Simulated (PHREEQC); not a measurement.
# Acid mine or pickling water: an equilibrium model

Synthetic water in mg/kgw, 15 °C, pH 3.15, pe 8.5:

```tsv
constituent	mg/kgw
Na	1680
K	0.278
Ca	345
Mg	172
Cl	221
S(6) as SO4	4590
Sr	33.8
Zn	7.1
Mn(2)	5.38
B	0.875
Si as SiO2	7.09
```

Valence states are taken as typed.

All values are PHREEQC results (ion-association model, phreeqc.dat), not measurements.

Each row changes one thing in this solution. Precipitation was switched off in this run.

| case | ionic strength (mol/kgw) | Na+ (mol/kgw) | SO4-2 (mol/kgw) | Ca+2 (mol/kgw) | NaSO4- (mol/kgw) | Mg+2 (mol/kgw) | SI of Gypsum (CaSO4:2H2O) | SI of Quartz (SiO2) |
|---|---|---|---|---|---|---|---|---|
| as made | 0.130 | 0.0691 | 0.0357 | 0.00497 | 0.00400 | 0.00386 | -0.06 | +0.22 |
| all concentrations times 2 at the same typed pH | 0.247 | 0.135 | ___ | 0.00912 | 0.0117 | 0.00695 | +0.29 | ___ |
| Ca from 345 to 172 mg/kgw | 0.128 | 0.0689 | 0.0372 | 0.00243 | ___ | 0.00377 | -0.35 | +0.22 |
| temperature from 15 to 30 °C at the same typed pH | 0.127 | 0.0689 | 0.0346 | ___ | 0.00419 | ___ | -0.10 | -0.01 |
| K from 0.278 to 0.556 mg/kgw | 0.130 | 0.0691 | 0.0357 | 0.00497 | 0.00400 | 0.00386 | -0.06 | +0.22 |

Task: What belongs in the gaps?

Result: 
- all concentrations times 2 at the same typed pH, SO4-2 (mol/kgw): 0.0666
- all concentrations times 2 at the same typed pH, SI of Quartz (SiO2): +0.53
- Ca from 345 to 172 mg/kgw, NaSO4- (mol/kgw): 0.00418
- temperature from 15 to 30 °C at the same typed pH, Ca+2 (mol/kgw): 0.00486
- temperature from 15 to 30 °C at the same typed pH, Mg+2 (mol/kgw): 0.00328

Some of these states are supersaturated (in Celestite, Quartz (slow to form), Gypsum, for instance).
